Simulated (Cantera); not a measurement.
Premixed flame

A freely propagating, adiabatic, planar premixed flame of C2H4 : O2 : N2 = 1 : 3 : 8.68 (molar parts), equivalence ratio 1.0, unburnt at 700 K and 100.0 Torr; mixture-averaged transport, grid criteria slope 0.08 and curve 0.16, no radiation.

Detailed kinetics in Cantera: GRI-Mech 3.0 (53 species, 325 reactions). GRI-Mech 3.0 was tuned for natural gas; its chemistry of ethylene as a main component is partial and can be far from experiment. Burning velocities carry a grid error of a few per cent, more on coarse grids.

| z (mm) | T (K) | u (m/s) | x C2H4 | x O2 | x H | x C2H | x NO2 | x CH4 |
|---|---|---|---|---|---|---|---|---|
| -4.02 | 700 | 5.07 | 0.0789 | 0.237 | <1e-8 | <1e-8 | <1e-8 | <1e-8 |
| -2.68 | 700 | 5.08 | 0.0788 | 0.236 | 1.50e-8 | <1e-8 | <1e-8 | 1.18e-7 |
| -2.01 | 701 | 5.09 | 0.0787 | 0.236 | 3.79e-7 | <1e-8 | <1e-8 | 1.12e-6 |
| -1.34 | 711 | 5.18 | 0.0781 | 0.234 | 1.31e-5 | <1e-8 | <1e-8 | 2.00e-5 |
| -0.669 | 967 | 7.19 | 0.0654 | 0.209 | 0.000805 | <1e-8 | <1e-8 | 0.000427 |
| -0.335 | 1377 | 10.5 | 0.0398 | 0.165 | 0.00321 | 7.59e-7 | <1e-8 | 0.000687 |
| 0 | 1798 | 14.0 | 0.0120 | 0.115 | 0.00749 | 1.50e-5 | <1e-8 | 0.000489 |
| 0.335 | 2052 | 16.2 | 0.00148 | 0.0793 | 0.0124 | 2.12e-5 | <1e-8 | 0.000154 |
| 0.669 | 2133 | 16.9 | 8.30e-5 | 0.0604 | 0.0163 | 4.23e-6 | <1e-8 | 2.49e-5 |
| 1.34 | 2160 | 17.1 | 9.43e-8 | 0.0471 | 0.0211 | 1.39e-8 | <1e-8 | 2.55e-7 |
| 2.68 | 2179 | 17.2 | <1e-8 | 0.0411 | 0.0246 | <1e-8 | <1e-8 | <1e-8 |
| 5.35 | 2195 | 17.3 | <1e-8 | 0.0389 | 0.0255 | <1e-8 | <1e-8 | <1e-8 |
| 10.7 | 2217 | 17.4 | <1e-8 | 0.0382 | 0.0244 | <1e-8 | <1e-8 | <1e-8 |
x: mole fraction of selected species; z is measured from the peak of heat release.

```
Property                     Value
------------------------  --------
laminar burning velocity  507 cm/s
thermal thickness          1.34 mm
peak x(H)                   0.0255
peak x(C2H)                2.45e-5
peak x(CH4)               0.000689
grid points                    179
```
